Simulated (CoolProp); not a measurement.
A single-stage vapour-compression cycle with acetone: evaporating at 329.15 K (dew point), condensing at 371.15 K (bubble point), superheat 10 K, subcooling 2 K, compressor efficiency 0.75, no pressure losses. Each further row changes one setting.

Model: reference Helmholtz-energy equation of state, Lemmon 2006, in CoolProp. It is a short technical equation, of lower accuracy than the large ones.

```
case                              cooling COP  pressure ratio  discharge temperature (K)  refrigerating effect (kJ/kg)  volumetric capacity (kJ/m³)
--------------------------------  -----------  --------------  -------------------------  ----------------------------  ---------------------------
as stated                                5.24            3.50                      398.9                           425                          926
evaporating temperature 334.15 K         6.12            2.96                      396.2                           431                         1100
condensing temperature 366.15 K          6.04            3.07                      392.5                           437                          952
subcooling 7 K                           5.38            3.50                      398.9                           437                          952
superheat 20 K                           5.24            3.50                      409.3                           441                          927
compressor efficiency 0.65               4.54            3.50                      405.9                           425                          926
```
